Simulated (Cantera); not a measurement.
**Dilute partial oxidation**

A perfectly stirred reactor is fed with C₂H₆ : O₂ : N₂ = 0.0057 : 0.0057 : 1 (molar parts), at 3.50 bar; it is held at 1225 K, and followed from long to short residence time.

Computed with Cantera and GRI-Mech 3.0 (53 species, 325 reactions).

| τ (s) | x C₂H₆ | x O₂ | x HCN | x C₂H | x CO₂ |
|---|---|---|---|---|---|
| 0.68 | 9.03e-5 | 0.000331 | 9.33e-9 | 2.66e-11 | 0.000602 |
| 0.34 | 0.000130 | 0.000459 | 1.05e-8 | 3.71e-11 | 0.000530 |
| 0.17 | 0.000189 | 0.000639 | 1.09e-8 | 5.13e-11 | 0.000462 |
| 0.083 | 0.000281 | 0.000906 | 1.01e-8 | 7.04e-11 | 0.000393 |
| 0.041 | 0.000419 | 0.00128 | 8.30e-9 | 9.32e-11 | 0.000320 |
| 0.020 | 0.000637 | 0.00181 | 5.77e-9 | 1.17e-10 | 0.000239 |
| 0.010 | 0.000964 | 0.00248 | 3.42e-9 | 1.32e-10 | 0.000159 |
| 0.0050 | 0.00148 | 0.00331 | 1.62e-9 | 1.24e-10 | 8.50e-5 |
| 0.0025 | 0.00229 | 0.00420 | 5.38e-10 | 8.03e-11 | 3.18e-5 |
x: mole fraction; the columns are a selection and need not sum to one.
